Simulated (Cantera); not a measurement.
A Cantera script and its output.

```python
import numpy as np
import cantera as ct

gas = ct.Solution("gri30.yaml")
gas.TPX = 1250, 63000, {'C2H4': 1, 'O2': 1.4, 'N2': 15.9}
reactor = ct.IdealGasConstPressureReactor(gas, energy="on", clone=False)
net = ct.ReactorNet([reactor])
net.rtol, net.atol = 1e-08, 1e-16
show = ['C2H4', 'O2', 'C2H', 'H2', 'H2O2', 'C2H2', 'CH2CO']
times = np.geomspace(1e-05, 3, 13)

steps = ct.SolutionArray(gas, extra=["t"])
rows = []
print(f"{'t/s':>10s}{'T/K':>9s}{'P/Pa':>11s}" + "".join(f"{s:>11s}" for s in show))
for t in times:
    while net.time < t:
        t_next = net.step()
        steps.append(gas.state, t=t_next)
    rows.append([np.interp(t, steps.t, y) for y in (steps.T, steps.P, *steps(*show).X.T)])
    print(f"{t:10.3e}{rows[-1][0]:9.1f}{rows[-1][1]:11.4g}" + "".join(f"{x:11.3e}" for x in rows[-1][2:]))
rate = np.gradient(steps.T, steps.t)
print("integrator steps:", len(steps.t))
if steps.T.max() > steps.T[0] + 200:
    print(f"time of steepest temperature rise: {steps.t[rate.argmax()]:.4e} s")
gas.TPX = 1250, 63000, {'C2H4': 1, 'O2': 1.4, 'N2': 15.9}
gas.equilibrate("HP")
print(f"equilibrium (HP): T = {gas.T:.1f} K  " + "  ".join(f"{s} {gas[s].X[0]:.3e}" for s in show))
```

It prints:

```
       t/s      T/K       P/Pa       C2H4         O2        C2H         H2       H2O2       C2H2      CH2CO
 1.000e-05   1250.0    6.3e+04  5.464e-02  7.650e-02  6.332e-21  2.352e-08  1.325e-20  2.351e-08  1.164e-11
 2.860e-05   1250.0    6.3e+04  5.464e-02  7.650e-02  8.974e-20  6.735e-08  2.566e-18  6.726e-08  1.236e-10
 8.182e-05   1250.0    6.3e+04  5.464e-02  7.650e-02  4.246e-18  1.951e-07  2.983e-15  1.927e-07  3.343e-09
 2.340e-04   1250.0    6.3e+04  5.463e-02  7.649e-02  4.381e-14  5.325e-06  9.387e-09  1.093e-06  5.886e-06
 6.694e-04   1915.8    6.3e+04  1.775e-05  1.738e-04  2.753e-06  4.546e-02  8.001e-10  7.529e-03  2.128e-05
 1.915e-03   1926.2    6.3e+04  5.495e-06  9.053e-07  6.716e-07  4.957e-02  1.492e-11  6.979e-03  1.017e-05
 5.477e-03   1927.5    6.3e+04  5.323e-06  1.469e-08  5.163e-07  5.199e-02  8.137e-12  6.435e-03  8.048e-06
 1.567e-02   1926.1    6.3e+04  4.751e-06  1.203e-08  3.987e-07  5.500e-02  6.528e-12  5.325e-03  6.150e-06
 4.481e-02   1921.9    6.3e+04  2.892e-06  9.533e-09  2.252e-07  5.997e-02  4.731e-12  3.338e-03  3.451e-06
 1.282e-01   1916.0    6.3e+04  8.212e-07  7.123e-09  6.194e-08  6.613e-02  3.128e-12  1.047e-03  9.734e-07
 3.667e-01   1912.3    6.3e+04  2.218e-08  5.945e-09  2.165e-09  6.939e-02  2.467e-12  3.974e-05  3.990e-08
 1.049e+00   1912.1    6.3e+04  4.064e-13  6.488e-09  4.715e-14  6.961e-02  2.688e-12  8.268e-10  1.031e-12
 3.000e+00   1912.2    6.3e+04  7.193e-18  6.516e-09  8.378e-19  6.961e-02  2.698e-12  1.466e-14  1.242e-14
integrator steps: 1798
time of steepest temperature rise: 3.4852e-04 s
equilibrium (HP): T = 1912.2 K  C2H4 6.711e-18  O2 6.520e-09  C2H 7.821e-19  H2 6.961e-02  H2O2 2.699e-12  C2H2 1.368e-14  CH2CO 1.171e-14
```

Detailed kinetics in Cantera: GRI-Mech 3.0 (53 species, 325 reactions). GRI-Mech 3.0 was tuned for natural gas; its chemistry of ethylene as a main component is partial and can be far from experiment.
